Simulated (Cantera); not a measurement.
What does this Cantera script print?

```python
import numpy as np
import cantera as ct

gas_names = """
    O B2O2 B2O3 BCL3 CL O3
""".split()
cond_names = """
    B(b) B(L)
""".split()


# ... load() reads the species with a 1 bar reference pressure and builds the phases ...
species = {s.name: s for s in load("nasa_gas.yaml", gas_names) + load("nasa_condensed.yaml", cond_names)}
# Each term lists the table entries of one substance; the one whose range holds T is used.
reactions = {
    'O(g) + B2O2(g) = B2O3(g)':
        [(-1, ['O']), (-1, ['B2O2']), (1, ['B2O3'])],
    '3 O(g) + 2 BCl3(g) = 6 Cl(g) + B2O3(g)':
        [(-3, ['O']), (-2, ['BCL3']), (6, ['CL']), (1, ['B2O3'])],
    'B2O3(g) = 2 B + O3(g)':
        [(-1, ['B2O3']), (2, ['B(b)', 'B(L)']), (1, ['O3'])],
}


def pick(names, T):
    return next(species[n] for n in names if species[n].thermo.min_temp <= T <= species[n].thermo.max_temp)


results = []
for label, terms in reactions.items():
    print(label)
    print("     T/K   dH/kJ  dS/(J/K)   dG/kJ   log10 K")
    for T in [300, 675, 775, 875, 975, 1075, 1175, 1275, 1375, 1475, 1575, 1675]:
        used = [(nu, pick(names, T)) for nu, names in terms]
        dH = sum(nu * s.thermo.h(T) for nu, s in used) / 1e6
        dS = sum(nu * s.thermo.s(T) for nu, s in used) / 1e3
        dG = dH - T * dS / 1e3
        logK = -dG * 1e6 / (ct.gas_constant * T * np.log(10))
        results.append((label, T, dH, dS, dG, logK, [s.name for _, s in used]))
        print(f"{T:8g} {dH:8.1f} {dS:8.1f} {dG:8.1f} {logK:8.2f}")
```

Result:

```
O(g) + B2O2(g) = B2O3(g)
     T/K   dH/kJ  dS/(J/K)   dG/kJ   log10 K
     300   -629.1   -120.0   -593.1   103.27
     675   -632.2   -127.0   -546.5    42.29
     775   -632.7   -127.6   -533.8    35.97
     875   -633.1   -128.1   -521.0    31.10
     975   -633.4   -128.5   -508.1    27.22
    1075   -633.7   -128.7   -495.3    24.07
    1175   -633.9   -129.0   -482.4    21.44
    1275   -634.2   -129.2   -469.5    19.23
    1375   -634.4   -129.3   -456.6    17.34
    1475   -634.5   -129.4   -443.6    15.71
    1575   -634.7   -129.5   -430.7    14.28
    1675   -634.8   -129.6   -417.7    13.03
3 O(g) + 2 BCl3(g) = 6 Cl(g) + B2O3(g)
     T/K   dH/kJ  dS/(J/K)   dG/kJ   log10 K
     300    -49.8    211.4   -113.2    19.71
     675    -46.8    217.9   -193.9    15.00
     775    -46.0    219.0   -215.7    14.54
     875    -45.3    219.9   -237.7    14.19
     975    -44.6    220.6   -259.7    13.91
    1075    -43.9    221.3   -281.8    13.69
    1175    -43.2    221.9   -304.0    13.51
    1275    -42.6    222.4   -326.2    13.36
    1375    -41.9    222.9   -348.4    13.24
    1475    -41.3    223.3   -370.7    13.13
    1575    -40.7    223.7   -393.1    13.04
    1675    -40.2    224.1   -415.5    12.96
B2O3(g) = 2 B + O3(g)
     T/K   dH/kJ  dS/(J/K)   dG/kJ   log10 K
     300    977.8    -33.2    987.7  -171.97
     675    979.0    -31.3   1000.1   -77.39
     775    979.9    -30.0   1003.1   -67.61
     875    980.8    -28.9   1006.1   -60.06
     975    981.8    -27.9   1008.9   -54.05
    1075    982.8    -26.9   1011.7   -49.16
    1175    983.7    -26.0   1014.3   -45.09
    1275    984.7    -25.2   1016.9   -41.66
    1375    985.7    -24.5   1019.4   -38.72
    1475    986.8    -23.7   1021.8   -36.18
    1575    988.1    -22.8   1024.1   -33.96
    1675    989.6    -22.0   1026.3   -32.01
```

Cantera with NASA thermochemical tables; ideal gases at 1 bar, condensed phases pure. Condensed species are held in their standard states even where they would react or evaporate.
